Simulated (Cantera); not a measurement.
**Reactions in the system N-O-V**

Standard-state values (1 bar) from the NASA 1993 polynomials, evaluated with Cantera. Values are per mole of reaction as written; species without (g) are pure solids or liquids, kept so even where they would boil at 1 bar. VN, VO: taken at fixed stoichiometry.

2 NO₂(g) + 4 VN ⇌ 4 VO + 3 N₂(g)

```csv
T (K),ΔH° (kJ),ΔS° (J/K),ΔG° (kJ),log10 K
350,-924.8,108.1,-962.7,143.67
400,-923.1,112.7,-968.2,126.43
450,-921.6,116.2,-973.9,113.05
500,-920.3,118.9,-979.8,102.36
550,-919.2,121.0,-985.8,93.62
600,-918.2,122.7,-991.9,86.35
650,-917.3,124.2,-998.1,80.20
700,-916.5,125.4,-1004.3,74.94
```

7 V + 3 NO₂(g) ⇌ 3 VN + 2 V₂O₃

```csv
T (K),ΔH° (kJ),ΔS° (J/K),ΔG° (kJ),log10 K
350,-3189.3,-607.7,-2976.6,444.22
400,-3186.6,-600.5,-2946.4,384.75
450,-3183.6,-593.4,-2916.5,338.54
500,-3180.3,-586.5,-2887.0,301.60
550,-3176.9,-580.1,-2857.9,271.41
600,-3173.5,-574.1,-2829.0,246.28
650,-3170.0,-568.5,-2800.5,225.04
700,-3166.5,-563.4,-2772.2,206.86
```
